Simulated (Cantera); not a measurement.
An adiabatic, constant-volume homogeneous reactor starts with CH4 : C2H6 : O2 : N2 = 1 : 0.26 : 1.16 : 4.38 (molar parts), at 1025 K and 18.0 bar. Integrator tolerance rtol = 1e-08.

Cantera simulation using GRI-Mech 3.0 (53 species, 325 reactions); the numbers are that mechanism's predictions, not measurements. The pressure lies above the range GRI-Mech 3.0 was tuned for (to about 10 atm).

**Question.** What does this change do: pressure from 18.0 bar to 11.0 bar?

**Answer.** 
```json
[
 {"quantity": "time of steepest temperature rise", "before": "6.51 ms", "after": "9.26 ms"},
 {"quantity": "temperature at 0.400 s", "before": "2163 K", "after": "2162 K"},
 {"quantity": "equilibrium temperature", "before": "2163 K", "after": "2162 K"},
 {"quantity": "x(CH4) at 0.400 s", "before": "1.08e-6 (gas-phase equilibrium 1.17e-6)", "after": "3.99e-7 (gas-phase equilibrium 4.39e-7)"},
 {"quantity": "x(C2H6) at 0.400 s", "before": "<1e-12 (gas-phase equilibrium <1e-12)", "after": "<1e-12 (gas-phase equilibrium <1e-12)"},
 {"quantity": "x(O2) at 0.400 s", "before": "1.96e-9 (gas-phase equilibrium 1.96e-9)", "after": "3.18e-9 (gas-phase equilibrium 3.18e-9)"},
 {"quantity": "x(H2O2) at 0.400 s", "before": "7.67e-11 (gas-phase equilibrium 7.68e-11)", "after": "7.62e-11 (gas-phase equilibrium 7.62e-11)"},
 {"quantity": "x(OH) at 0.400 s", "before": "1.44e-5 (gas-phase equilibrium 1.44e-5)", "after": "1.83e-5 (gas-phase equilibrium 1.83e-5)"},
 {"quantity": "x(CH2CO) at 0.400 s", "before": "5.51e-10 (gas-phase equilibrium 5.99e-10)", "after": "2.04e-10 (gas-phase equilibrium 2.24e-10)"},
 {"quantity": "x(N2O) at 0.400 s", "before": "2.62e-10 (gas-phase equilibrium 2.79e-10)", "after": "2.80e-10 (gas-phase equilibrium 2.77e-10)"}
]
```

**Question.** What does this change do: constant pressure in place of constant volume?

**Answer.** 
| quantity | before | after |
|---|---|---|
| time of steepest temperature rise | 6.51 ms | 6.83 ms |
| temperature at 0.400 s | 2163 K | 1862 K |
| equilibrium temperature | 2163 K | 1862 K |
| x(CH4) at 0.400 s | 1.08e-6 (gas-phase equilibrium 1.17e-6) | 3.20e-5 (gas-phase equilibrium 1.22e-6) |
| x(C2H6) at 0.400 s | <1e-12 (gas-phase equilibrium <1e-12) | 4.06e-11 (gas-phase equilibrium <1e-12) |
| x(O2) at 0.400 s | 1.96e-9 (gas-phase equilibrium 1.96e-9) | 5.37e-11 (gas-phase equilibrium 5.36e-11) |
| x(H2O2) at 0.400 s | 7.67e-11 (gas-phase equilibrium 7.68e-11) | 2.79e-12 (gas-phase equilibrium 2.79e-12) |
| x(OH) at 0.400 s | 1.44e-5 (gas-phase equilibrium 1.44e-5) | 1.71e-6 (gas-phase equilibrium 1.71e-6) |
| x(CH2CO) at 0.400 s | 5.51e-10 (gas-phase equilibrium 5.99e-10) | 4.13e-9 (gas-phase equilibrium 1.60e-10) |
| x(N2O) at 0.400 s | 2.62e-10 (gas-phase equilibrium 2.79e-10) | 1.16e-11 (gas-phase equilibrium 1.27e-11) |
